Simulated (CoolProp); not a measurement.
Saturation properties of CF3OCH3 (HFE-143m).

Values from CoolProp's reference Helmholtz-energy equation of state, Akasaka 2012.

```tsv
T (K)	p (bar)	liquid density (kg/m³)	vapour density (kg/m³)	enthalpy of vaporisation (kJ/kg)	liquid cp (kJ/(kg K))
259.6	1.541	1209	7.643	207.6	1.364
268.9	2.201	1182	10.74	201.1	1.385
278.2	3.060	1155	14.75	194.2	1.409
287.6	4.166	1126	19.94	186.8	?
296.9	5.536	1096	26.45	179.0	1.470
306.2	7.220	1064	34.63	170.6	1.508
315.5	9.260	1030	44.89	161.5	1.556
324.8	11.70	993.7	57.79	151.4	?
334.1	14.60	953.2	74.13	140.3	1.696
343.4	18.00	907.6	95.21	127.5	?
352.7	21.97	854.5	123.3	112.6	1.997
362	26.59	789.1	163.3	94.04	2.370
371.3	31.97	696.7	231.1	67.44	3.720
```

Problem. Some entries are withheld; supply them.

Solution. 
- 287.6, liquid cp (kJ/(kg K)): 1.437
- 324.8, liquid cp (kJ/(kg K)): 1.616
- 343.4, liquid cp (kJ/(kg K)): 1.812

It boils at 249.6 K under 1 atm.
